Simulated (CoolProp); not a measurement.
The fluid at 314.75 K and 0.975 MPa is throttled through a valve to 0.662 MPa with no heat exchange. The same conditions are run with several fluids, on thermodynamics alone (safety and materials aside).

Model: reference Helmholtz-energy equation of state of each fluid (diethyl ether: Thol 2014; R124: de Vries 1995; p-xylene: Zhou 2012; n-perfluorobutane: Gao 2022; R114: Platzer 1990), in CoolProp. The equations of Platzer and Polt are older, rougher fits.

```json
[
 {"fluid": "diethyl ether", "temperature change (K)": "+0.1", "final density (kg/m³)": "(withheld)"},
 {"fluid": "R124", "temperature change (K)": "+0.0", "final density (kg/m³)": "(withheld)"},
 {"fluid": "p-xylene", "temperature change (K)": "+0.1", "final density (kg/m³)": "843"},
 {"fluid": "n-perfluorobutane", "temperature change (K)": "+0.0", "final density (kg/m³)": "(withheld)"},
 {"fluid": "R114", "temperature change (K)": "+0.1", "final density (kg/m³)": "1400"}
]
```

Problem. What belongs in the gaps?

Solution. 
- diethyl ether, final density (kg/m³): 689
- R124, final density (kg/m³): 1300
- n-perfluorobutane, final density (kg/m³): 1430
